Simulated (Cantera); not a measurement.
Cantera run:

```python
import numpy as np
import cantera as ct

gas_names = """
    C CCL CCL2 CCL3 CCL4 CH CHCL CHCL3 CH2 CH2CL2 CH3 CH3CL CH4 C2 C2CL2 C2CL4 C2CL6 C2H C2HCL
    C2H2,acetylene C2H2,vinylidene C2H3,vinyl C2H4 C2H5 C2H6 C3 C3H3,propargyl C3H4,allene C3H4,propyne
    C3H4,cyclo- C3H5,allyl C3H6,propylene C3H6,cyclo- C3H7,n-propyl C3H7,i-propyl C3H8 C4 C4H2
    C4H4,1,3-cyclo- C4H6,butadiene C4H6,2-butyne C4H6,cyclo- C4H8,1-butene C4H8,cis2-buten
    C4H8,tr2-butene C4H8,isobutene C4H8,cyclo- C4H9,n-butyl C4H9,i-butyl C4H9,s-butyl C4H9,t-butyl
    C4H10,isobutane C4H10,n-butane C5 C5H6,1,3cyclo- C5H8,cyclo- C5H10,1-pentene C5H10,cyclo-
    C5H11,pentyl C5H11,t-pentyl C5H12,n-pentane C5H12,i-pentane CH3C(CH3)2CH3 C6H2 C6H5,phenyl C6H6
    C6H10,cyclo- C6H12,1-hexene C6H12,cyclo- C6H13,n-hexyl C7H7,benzyl C7H8 C7H14,1-heptene
    C7H15,n-heptyl C7H16,n-heptane C8H8,styrene C8H10,ethylbenz C8H16,1-octene C8H17,n-octyl
    C8H18,isooctane C8H18,n-octane C9H19,n-nonyl C10H8,naphthale C10H21,n-decyl C12H9,o-bipheny
    C12H10,bipheny CL CL2 H HCL H2 Si SiC SiC2 SiC4H12 SiCL SiCL2 SiCL3 SiCL4 SiH SiHCL3 SiH2 SiH2CL2
    SiH3 SiH3CL SiH4 Si2 Si2C Si3
""".split()
cond_names = """
    C(gr) C6H6(L) C7H8(L) C8H18(L),n-octa Si(cr) Si(L) SiC(b)
""".split()


def load(file, names, dense=False):
    # The tables refer to 1 bar. Condensed volumes are neglected.
    table = {s.name: s for s in ct.Species.list_from_file(file)}
    out = []
    for n in names:
        d = dict(table[n].input_data)
        d["thermo"] = dict(d["thermo"], **{"reference-pressure": 1e5})
        if dense:
            d["equation-of-state"] = {"model": "constant-volume", "density": "1e6 g/cm^3"}
        out.append(ct.Species.from_dict(d))
    return out


gas = ct.Solution(thermo="ideal-gas", species=load("nasa_gas.yaml", gas_names))
cond = {s.name: ct.Solution(thermo="fixed-stoichiometry", species=[s], name=s.name)
        for s in load("nasa_condensed.yaml", cond_names, dense=True)}
atoms = {
    'SiHCl3': {'Si': 1, 'H': 1, 'CL': 3},
    'C2H4': {'C': 2, 'H': 4},
    'H2': {'H': 2},
}
top_T = {'C(gr)': 4500, 'SiC(b)': 3050}  # K; cautious upper limits of use, not melting points


def equilibrate(T, P, feed):
    n = {}
    for name, mol in feed.items():
        for a, k in atoms[name].items():
            n[a] = n.get(a, 0.0) + k * mol
    gas.TPX = T, P, n
    mass = sum(n.values()) * gas.mean_molecular_weight
    gas.equilibrate("TP")
    valid = [c for c in cond.values() if c.min_temp <= T <= top_T.get(c.name, c.max_temp)]
    mix = ct.Mixture([(gas, mass / gas.mean_molecular_weight)] + [(c, 0.0) for c in valid])
    mix.T, mix.P = T, P
    mix.equilibrate("TP", solver="vcs", rtol=1e-11, max_steps=5000)
    return mix


results = []
T = 2150  # K
P = 73000  # Pa
for m in [0.034, 0.096, 0.16, 0.22, 0.28, 0.35, 0.41, 0.47]:
    feed = {'SiHCl3': 1, 'C2H4': m, 'H2': 250}  # mol
    mix = equilibrate(T, P, feed)
    results.append((T, P, feed, dict(zip(mix.species_names, mix.species_moles))))

top = {s: max(r[3][s] / sum(r[3][g] for g in gas_names) for r in results) for s in gas_names}
cols = sorted((s for s in top if top[s] > 0.0001), key=lambda s: -top[s])[:8]
seen = [c for c in cond_names if any(r[3].get(c, 0) > 1e-12 for r in results)]
print("log10 of partial pressures in bar; condensed amounts in mol")
print(f"{'n(C2H4)':>10s}" + "".join(f"{s[:9]:>10s}" for s in cols + seen))
for T, P, feed, n in results:
    ng = sum(n[g] for g in gas_names)
    print(f"{feed['C2H4']:10.4g}" + "".join(f"{np.log10(max(n[s] / ng * P / 1e5, 1e-99)):10.3f}" for s in cols)
          + "".join(f"{n.get(c, 0):10.4g}" for c in seen))
```

Output:

```
log10 of partial pressures in bar; condensed amounts in mol
   n(C2H4)        H2       HCL         H        Si     SiCL2      SiH2       SiH     Si(L)    SiC(b)
     0.034    -0.144    -2.085    -2.447    -3.649    -3.719    -3.774    -4.032    0.6923   0.05066
     0.096    -0.144    -2.086    -2.447    -3.649    -3.719    -3.774    -4.032    0.5683    0.1747
      0.16    -0.144    -2.086    -2.447    -3.649    -3.720    -3.774    -4.032    0.4402    0.3026
      0.22    -0.144    -2.086    -2.447    -3.649    -3.720    -3.774    -4.032    0.3202    0.4226
      0.28    -0.144    -2.086    -2.447    -3.649    -3.720    -3.774    -4.032    0.2001    0.5426
      0.35    -0.144    -2.086    -2.447    -3.649    -3.721    -3.774    -4.032   0.06006    0.6826
      0.41    -0.144    -2.082    -2.447    -3.753    -3.817    -3.878    -4.136         0    0.7969
      0.47    -0.144    -2.075    -2.447    -4.002    -4.051    -4.127    -4.384         0    0.8847
```

Equilibrium computed with Cantera from the NASA thermochemical tables; the gas is ideal and each condensed phase is pure. Mutual solubility and eutectic melting of coexisting phases are not modelled. The tables' values for SiCl are old estimates; treat these amounts as uncertain. Gases not in the tables: Si2H6 and higher silanes.
